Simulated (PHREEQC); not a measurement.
**Brine (model solution)**

Make-up at 25 °C: 3.7 mol/kgw NaBr and 0.42 mol/kgw MgSO4. Closed to the air; pH follows from the charge balance.

Computed with PHREEQC (Pitzer model, pitzer.dat).

**Question.** Give the saturation index SI = log(IAP/K) of Hexahydrite (MgSO4:6H2O), Epsomite (MgSO4:7H2O), Thenardite (Na2SO4), Brucite (Mg(OH)2), Mirabilite (Na2SO4:10H2O), before anything precipitates. Which could form?

**Answer.** Hexahydrite -1.29; Epsomite -1.09; Thenardite -0.79; Brucite -5.79; Mirabilite -0.65. All of them are undersaturated.
